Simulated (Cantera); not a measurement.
## Gas-phase reforming

An isothermal, constant-pressure homogeneous reactor starts with 72.3 % CH4, 25.3 % H2O, 2.46 % H2, at 1425 K and 4.93 atm.

Computed with Cantera and GRI-Mech 3.0 (53 species, 325 reactions). GRI-Mech 3.0 stops at C3 and has no aromatics, soot or wall deposition, so with more carbon than oxygen in the feed, carbon stays in small species such as C2H2 where larger ones or solid carbon would form.

| t (s) | x CH4 | x H2O | x H2 | x H2O2 | x CH2O |
|---|---|---|---|---|---|
| 0.000400 | 0.722 | 0.253 | 0.0247 | <1e-12 | 1.52e-8 |
| 0.00101 | 0.722 | 0.253 | 0.0249 | <1e-12 | 5.03e-8 |
| 0.00256 | 0.721 | 0.253 | 0.0255 | <1e-12 | 1.73e-7 |
| 0.00649 | 0.718 | 0.253 | 0.0275 | <1e-12 | 5.16e-7 |
| 0.0164 | 0.709 | 0.252 | 0.0339 | <1e-12 | 8.69e-7 |
| 0.0416 | 0.685 | 0.249 | 0.0527 | <1e-12 | 8.37e-7 |
| 0.105 | 0.630 | 0.241 | 0.0983 | <1e-12 | 6.72e-7 |
| 0.266 | 0.532 | 0.228 | 0.179 | <1e-12 | 4.88e-7 |
| 0.674 | 0.416 | 0.212 | 0.272 | <1e-12 | 3.86e-7 |
| 1.71 | 0.383 | 0.202 | 0.303 | <1e-12 | 3.54e-7 |
| 4.32 | 0.384 | 0.186 | 0.316 | <1e-12 | 3.15e-7 |
| 10.9 | 0.384 | 0.158 | 0.339 | <1e-12 | 2.57e-7 |
| 27.7 | 0.376 | 0.119 | 0.377 | <1e-12 | 1.99e-7 |
| 70.0 | 0.355 | 0.0775 | 0.426 | <1e-12 | 1.68e-7 |
x: mole fraction; the columns are a selection and need not sum to one.

Equilibrium at this temperature and pressure: CH4 0.279, H2O 2.64e-5, H2 0.542, H2O2 <1e-12, CH2O 2.01e-7 (gas phase only).
